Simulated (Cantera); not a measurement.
**Reactions in the system Cl-H-N**

Source: NASA polynomial tables (part measured, part estimated), evaluated in Cantera. Values are per mole of reaction as written; species without (g) are pure solids or liquids, kept so even where they would boil at 1 bar.

NH4Cl = N(g) + HCl(g) + 3 H(g)

```
T (K)  ΔH° (kJ)  ΔS° (J/K)  ΔG° (kJ)  log10 K
-----  --------  ---------  --------  -------
400      1350.7      594.6    1112.8  -145.32
425      1350.9      595.1    1098.0  -134.94
450      1351.0      595.3    1083.1  -125.72
475      1347.5      587.6    1068.3  -117.48
500      1348.0      588.8    1053.6  -110.07
525      1348.5      589.8    1038.9  -103.36
550      1349.0      590.6    1024.2   -97.26
575      1349.4      591.3    1009.4   -91.69
600      1349.7      591.8     994.6   -86.59
```
